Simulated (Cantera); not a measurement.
Feed: 1 mol Si, 2.2 mol HBr, 0.63 mol N₂, held at 0.0470 bar.

Method: chemical equilibrium by Gibbs-energy minimisation in Cantera with the NASA 1993 tables (ideal gas, pure condensed phases). Candidate condensed phases: Br₂, Si, Si₃N₄; 28 gas species. Kinetics and transport are ignored.

**Question.** What share of the Si ends up in condensed phases as a function of T (K), at 1500, 1525, 1550, 1575, 1600, 1625, 1650, 1675, 1700?

**Answer.** 
```json
[
 {"T (K)": "1500", "Si condensed (%)": "58.9", "as": "Si₃N₄(s)"},
 {"T (K)": "1525", "Si condensed (%)": "55.1", "as": "Si₃N₄(s)"},
 {"T (K)": "1550", "Si condensed (%)": "51.1", "as": "Si₃N₄(s)"},
 {"T (K)": "1575", "Si condensed (%)": "47.1", "as": "Si₃N₄(s)"},
 {"T (K)": "1600", "Si condensed (%)": "43.2", "as": "Si₃N₄(s)"},
 {"T (K)": "1625", "Si condensed (%)": "39.5", "as": "Si₃N₄(s)"},
 {"T (K)": "1650", "Si condensed (%)": "35.9", "as": "Si₃N₄(s)"},
 {"T (K)": "1675", "Si condensed (%)": "32.6", "as": "Si₃N₄(s)"},
 {"T (K)": "1700", "Si condensed (%)": "29.5", "as": "Si₃N₄(s)"}
]
```
